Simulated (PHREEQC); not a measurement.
0.042 g of hydrous ferric oxide (600 m²/g; 0.2 weak and 0.005 strong sites per Fe, Dzombak-Morel constants, diffuse double layer) in 1 kg of water with 0.05 mol/kgw of an inert sodium salt and 2.4e-07 mol ZnSO4, at 25 °C; the pH is set by adding NaOH or the inert anion's acid. O2 is buffered at 0.21 atm. CO2 from the air is kept out. No solid was allowed to form.

Base run: PHREEQC, ion-association model, wateq4f.dat. Each further column changes one thing. The table gives S sorbed (%).

```json
[
 {"pH": "3", "base": "98.4", "no electrostatic term (-no_edl)": "0.0", "background salt from 0.05 to 0.005 mol/kgw": "100.0", "oxide from 0.042 to 0.21 g/kgw": "99.7", "1.2e-05 mol/kgw CdCl2 added": "98.4"},
 {"pH": "3.75", "base": "97.8", "no electrostatic term (-no_edl)": "0.0", "background salt from 0.05 to 0.005 mol/kgw": "99.9", "oxide from 0.042 to 0.21 g/kgw": "99.6", "1.2e-05 mol/kgw CdCl2 added": "97.8"},
 {"pH": "4.5", "base": "94.6", "no electrostatic term (-no_edl)": "0.0", "background salt from 0.05 to 0.005 mol/kgw": "99.7", "oxide from 0.042 to 0.21 g/kgw": "98.9", "1.2e-05 mol/kgw CdCl2 added": "94.6"},
 {"pH": "4.88", "base": "89.3", "no electrostatic term (-no_edl)": "0.0", "background salt from 0.05 to 0.005 mol/kgw": "99.1", "oxide from 0.042 to 0.21 g/kgw": "97.7", "1.2e-05 mol/kgw CdCl2 added": "89.3"},
 {"pH": "5.62", "base": "57.5", "no electrostatic term (-no_edl)": "0.0", "background salt from 0.05 to 0.005 mol/kgw": "90.7", "oxide from 0.042 to 0.21 g/kgw": "87.2", "1.2e-05 mol/kgw CdCl2 added": "57.6"},
 {"pH": "6.38", "base": "11.9", "no electrostatic term (-no_edl)": "0.0", "background salt from 0.05 to 0.005 mol/kgw": "36.0", "oxide from 0.042 to 0.21 g/kgw": "40.3", "1.2e-05 mol/kgw CdCl2 added": "12.5"},
 {"pH": "7.12", "base": "1.0", "no electrostatic term (-no_edl)": "0.0", "background salt from 0.05 to 0.005 mol/kgw": "2.6", "oxide from 0.042 to 0.21 g/kgw": "4.7", "1.2e-05 mol/kgw CdCl2 added": "1.2"},
 {"pH": "7.5", "base": "0.2", "no electrostatic term (-no_edl)": "0.0", "background salt from 0.05 to 0.005 mol/kgw": "0.5", "oxide from 0.042 to 0.21 g/kgw": "1.1", "1.2e-05 mol/kgw CdCl2 added": "0.3"},
 {"pH": "8.25", "base": "0.0", "no electrostatic term (-no_edl)": "0.0", "background salt from 0.05 to 0.005 mol/kgw": "0.0", "oxide from 0.042 to 0.21 g/kgw": "0.1", "1.2e-05 mol/kgw CdCl2 added": "0.0"},
 {"pH": "9", "base": "0.0", "no electrostatic term (-no_edl)": "0.0", "background salt from 0.05 to 0.005 mol/kgw": "0.0", "oxide from 0.042 to 0.21 g/kgw": "0.0", "1.2e-05 mol/kgw CdCl2 added": "0.0"}
]
```

The oxide is taken as insoluble; below pH 4 it would dissolve.
